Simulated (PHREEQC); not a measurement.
Part of a PHREEQC output (ion-association model, phreeqc.dat) (species under 1e-09 mol/kgw left out):

```
Initial solution 1.

-----------------------------Solution composition------------------------------

	Elements           Molality       Moles

	Ca                6.500e-03   6.500e-03
	Cl                3.300e-04   3.300e-04
	K                 3.300e-04   3.300e-04
	Na                9.800e-04   9.800e-04
	P                 4.900e-04   4.900e-04
	S(6)              6.500e-03   6.500e-03

----------------------------Description of solution----------------------------

                                       pH  =   7.833      Charge balance
                                       pe  =   4.000
    Specific Conductance (µS/cm,  25°C)  = 1248
                        Density (g/cm³)  =   0.99801
                               Volume (L)  =   1.00298
                        Activity of water  =   1.000
                 Ionic strength (mol/kgw)  =   2.103e-02
                       Mass of water (kg)  =   1.000e+00
                 Total alkalinity (eq/kg)  =   4.900e-04
                       Temperature (°C)  =  25.00
                  Electrical balance (eq)  =   9.645e-14
 Percent error, 100*(Cat-|An|)/(Cat+|An|)  =   0.00
                               Iterations  =   9
                                  Total H  = 1.110129e+02
                                  Total O  = 5.553418e+01

----------------------------Distribution of species----------------------------

                                               Log       Log       Log    mole V
   Species          Molality    Activity  Molality  Activity     Gamma  cm³/mol

   OH-             7.974e-07   6.891e-07    -6.098    -6.162    -0.063     -3.98
   H+              1.654e-08   1.469e-08    -7.781    -7.833    -0.052      0.00
   H2O             5.551e+01   9.998e-01     1.744    -0.000     0.000     18.07
Ca            6.500e-03
   Ca+2            4.825e-03   2.806e-03    -2.316    -2.552    -0.235    -17.81
   CaSO4           1.441e-03   1.448e-03    -2.841    -2.839     0.002      7.50
   CaHPO4          1.953e-04   1.962e-04    -3.709    -3.707     0.002     (0)
   CaPO4-          3.620e-05   3.162e-05    -4.441    -4.500    -0.059     (0)
   CaH2PO4+        2.480e-06   2.166e-06    -5.605    -5.664    -0.059     (0)
   CaOH+           3.651e-08   3.170e-08    -7.438    -7.499    -0.061     (0)
Cl            3.300e-04
   Cl-             3.300e-04   2.856e-04    -3.481    -3.544    -0.063     18.18
K             3.300e-04
   K+              3.234e-04   2.797e-04    -3.490    -3.553    -0.063      9.11
   KSO4-           6.528e-06   5.701e-06    -5.185    -5.244    -0.059     34.21
   KHPO4-          7.965e-08   6.956e-08    -7.099    -7.158    -0.059     38.24
Na            9.800e-04
   Na+             9.658e-04   8.408e-04    -3.015    -3.075    -0.060     -1.32
   NaSO4-          1.400e-05   1.222e-05    -4.854    -4.913    -0.059     14.73
   NaHPO4-         2.395e-07   2.091e-07    -6.621    -6.680    -0.059     35.00
P             4.900e-04
   HPO4-2          2.211e-04   1.276e-04    -3.655    -3.894    -0.239      7.14
   CaHPO4          1.953e-04   1.962e-04    -3.709    -3.707     0.002     (0)
   CaPO4-          3.620e-05   3.162e-05    -4.441    -4.500    -0.059     (0)
   H2PO4-          3.455e-05   3.017e-05    -4.462    -4.520    -0.059     33.34
   CaH2PO4+        2.480e-06   2.166e-06    -5.605    -5.664    -0.059     (0)
   NaHPO4-         2.395e-07   2.091e-07    -6.621    -6.680    -0.059     35.00
   KHPO4-          7.965e-08   6.956e-08    -7.099    -7.158    -0.059     38.24
   PO4-3           1.419e-08   3.916e-09    -7.848    -8.407    -0.559    -22.30
S(6)          6.500e-03
   SO4-2           5.039e-03   2.901e-03    -2.298    -2.537    -0.240     14.94
   CaSO4           1.441e-03   1.448e-03    -2.841    -2.839     0.002      7.50
   NaSO4-          1.400e-05   1.222e-05    -4.854    -4.913    -0.059     14.73
   KSO4-           6.528e-06   5.701e-06    -5.185    -5.244    -0.059     34.21
   HSO4-           4.771e-09   4.142e-09    -8.321    -8.383    -0.061     40.38

------------------------------Saturation indices-------------------------------

  Phase               SI** log IAP   log K(298 K,   1 atm)

  Gypsum           -0.51     -5.09   -4.58  CaSO4:2H2O
  H2(g)           -23.72    -26.82   -3.10  H2
  H2O(g)           -1.50     -0.00    1.50  H2O
  Halite           -8.19     -6.62    1.57  NaCl
  Hydroxyapatite   10.31      6.89   -3.42  Ca5(PO4)3OH
  O2(g)           -35.86    -38.75   -2.89  O2
  Sylvite          -8.00     -7.10    0.90  KCl

**For a gas, SI = log10(fugacity). Fugacity = pressure * phi / 1 atm.
  For ideal gases, phi = 1.
```

Q: What share of the P does its main species hold, and what mean charge does dissolved P carry?

A: HPO4-2 holds 45 % of the P; over all its species the charge per P is -1.04.

Precipitation was switched off in this run. Examples of supersaturated solids here: Hydroxyapatite. Others may be too. Rows of some solids may be left out of the saturation table. The pe isn't typed and stays at its default of 4, so the indices of metals, sulfur and redox gases mean little.
